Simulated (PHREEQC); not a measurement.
0.34 g of hydrous ferric oxide (600 m²/g; 0.2 weak and 0.005 strong sites per Fe, Dzombak-Morel constants, diffuse double layer) in 1 kg of water with 0.005 mol/kgw of an inert sodium salt and 9e-07 mol Na2HAsO4, 1.7e-05 mol NaAsO2 and 2.7e-06 mol PbCl2, at 25 °C; the pH is set by adding NaOH or the inert anion's acid. No oxygen is let in. CO2 from the air is kept out. Precipitation was switched off in this run.

Equilibrium calculation in PHREEQC: ion-association model, wateq4f.dat.

**Question.** Predict As sorbed (%), surface charge σ (C/m²) at pH = 3, 7, 7.67, 9.

**Answer.** 
```csv
pH,As sorbed (%),surface charge σ (C/m²)
3,44.5,0.299
7,87.1,0.013
7.67,86.8,0.004
9,76.7,-0.009
```

Species that the database lacks are ignored. The database has no arsenate complexes of Pb. The oxide is taken as insoluble; below pH 4 it would dissolve.
